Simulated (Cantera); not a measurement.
Source: NASA polynomial tables (part measured, part estimated), evaluated in Cantera. Values are per mole of reaction as written; species without (g) are pure solids or liquids, kept so even where they would boil at 1 bar. TiO: taken at fixed stoichiometry.

2 O₃(g) + 9 TiCl₂ → 6 TiCl₃ + 3 TiO₂, with ΔH° = -2809.0 kJ and ΔS° = -274.2 J/K at 300 K.

Task: How far is the shortcut ΔG° ≈ ΔH°(300 K) − T·ΔS°(300 K) from the full temperature-dependent value at 500, 575, 650, 725, 800, 875 K?

Result: 
```
T (K)  shortcut (kJ)  full (kJ)  difference (kJ)  difference in log10 K
-----  -------------  ---------  ---------------  ---------------------
500          -2671.8    -2673.8              2.0                  -0.21
575          -2651.3    -2654.7              3.4                  -0.31
650          -2630.7    -2635.7              5.0                  -0.40
725          -2610.1    -2616.8              6.6                  -0.48
800          -2589.6    -2597.9              8.4                  -0.55
875          -2569.0    -2579.1             10.1                  -0.60
```
The shortcut ignores the heat-capacity change of the reaction.
